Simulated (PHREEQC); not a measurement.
Consider water at 20 °C with 1 mol/kgw KCl, 0.35 mol/kgw BaCl2 and 3.5 mol/kgw NaCl. Closed to the air; pH follows from the charge balance.

Equilibrium calculation in PHREEQC: Pitzer model, pitzer.dat.

Q: Give the saturation index SI = log(IAP/K) of Sylvite (KCl), Halite (NaCl), before anything precipitates. Which could form?

A: Sylvite -0.57; Halite -0.52. All of them are undersaturated.
